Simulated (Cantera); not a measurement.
A perfectly stirred reactor is fed with 35.1 % CH4, 34.4 % H2O, 30.5 % H2, at 100.0 Torr; it is held at 1525 K, and followed from long to short residence time.

Cantera simulation using GRI-Mech 3.0 (53 species, 325 reactions); the numbers are that mechanism's predictions, not measurements.

x: mole fraction; the columns are a selection and need not sum to one.

```
τ (s)   x CH4  x H2O   x H2     x OH   x CH2CO  x H2O2
------  -----  -----  -----  -------  --------  ------
0.82    0.218  0.307  0.424  5.79e-7   1.44e-5  <1e-12
0.30      [?]  0.325    [?]  5.96e-7       [?]  <1e-12
0.11    0.318  0.336  0.333  6.03e-7   3.55e-6  <1e-12
0.041   0.338  0.341  0.316  5.92e-7       [?]  <1e-12
0.015   0.346  0.343  0.308  5.49e-7   1.40e-7  <1e-12
0.0056  0.349  0.344  0.306  4.51e-7   7.50e-9  <1e-12
0.0021  0.350  0.344  0.305  3.00e-7  1.08e-10  <1e-12
```

Q: What belongs in the gaps?

A: 
- 0.30, x CH4: 0.278
- 0.30, x H2: 0.369
- 0.30, x CH2CO: 8.48e-6
- 0.041, x CH2CO: 9.85e-7
